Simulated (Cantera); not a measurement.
A Cantera script and what it prints.

```python
import numpy as np
import cantera as ct

gas_names = [...]  # 91 gases of nasa_gas.yaml made of C, Cl, H
cond_names = """
    C(gr) C6H6(L) C7H8(L) C8H18(L),n-octa
""".split()


# ... load() reads the species with a 1 bar reference pressure and builds the phases ...
atoms = {
    'CCl4': {'C': 1, 'CL': 4},
    'H2': {'H': 2},
}
top_T = {'C(gr)': 4500}  # K; cautious upper limits of use, not melting points


# ... equilibrate(T, P, feed) seeds the gas with the atoms and calls Mixture.equilibrate('TP', solver="vcs", rtol=1e-11, max_steps=5000) ...
results = []
T = 1398.15  # K
P = 133.322  # Pa
for m in [0.077, 0.12, 0.18, 0.28, 0.43, 0.66, 1, 1.6, 2.4]:
    feed = {'CCl4': 1, 'H2': m}  # mol
    mix = equilibrate(T, P, feed)
    results.append((T, P, feed, dict(zip(mix.species_names, mix.species_moles))))
    x = sorted(zip(gas.X, gas.species_names), reverse=True)
    print(f"T = {T:g} K  P = {P:g} Pa  n(H2) = {m:g} mol  gas = {mix.phase_moles(0):.4g} mol")
    print("   x: " + "  ".join(f"{s} {v:.3e}" for v, s in x if v > 1e-06))
    print("   condensed (mol): " + ("  ".join(f"{mix.phase(i).name} {mix.phase_moles(i):.4g}"
          for i in range(1, mix.n_phases) if mix.phase_moles(i) > 1e-12) or "none"))
```

Output:

```
T = 1398.15 K  P = 133.322 Pa  n(H2) = 0.077 mol  gas = 2.783 mol
   x: CL 5.075e-01  CL2 4.372e-01  HCL 5.533e-02  C2CL2 1.160e-06
   condensed (mol): C(gr) 1
T = 1398.15 K  P = 133.322 Pa  n(H2) = 0.12 mol  gas = 2.82 mol
   x: CL 4.965e-01  CL2 4.184e-01  HCL 8.511e-02  C2CL2 1.111e-06
   condensed (mol): C(gr) 1
T = 1398.15 K  P = 133.322 Pa  n(H2) = 0.18 mol  gas = 2.871 mol
   x: CL 4.813e-01  CL2 3.933e-01  HCL 1.254e-01  C2CL2 1.044e-06
   condensed (mol): C(gr) 1
T = 1398.15 K  P = 133.322 Pa  n(H2) = 0.28 mol  gas = 2.954 mol
   x: CL 4.566e-01  CL2 3.539e-01  HCL 1.895e-01
   condensed (mol): C(gr) 1
T = 1398.15 K  P = 133.322 Pa  n(H2) = 0.43 mol  gas = 3.077 mol
   x: CL 4.204e-01  CL2 3.001e-01  HCL 2.795e-01
   condensed (mol): C(gr) 1
T = 1398.15 K  P = 133.322 Pa  n(H2) = 0.66 mol  gas = 3.257 mol
   x: HCL 4.053e-01  CL 3.666e-01  CL2 2.281e-01
   condensed (mol): C(gr) 1
T = 1398.15 K  P = 133.322 Pa  n(H2) = 1 mol  gas = 3.505 mol
   x: HCL 5.706e-01  CL 2.883e-01  CL2 1.411e-01
   condensed (mol): C(gr) 1
T = 1398.15 K  P = 133.322 Pa  n(H2) = 1.6 mol  gas = 3.871 mol
   x: HCL 8.266e-01  CL 1.401e-01  CL2 3.330e-02
   condensed (mol): C(gr) 1
T = 1398.15 K  P = 133.322 Pa  n(H2) = 2.4 mol  gas = 4.401 mol
   x: HCL 9.086e-01  H2 9.103e-02  CL 3.221e-04  H 3.918e-05
   condensed (mol): C(gr) 1
```

Method: chemical equilibrium by Gibbs-energy minimisation in Cantera with the NASA 1993 tables (ideal gas, pure condensed phases).
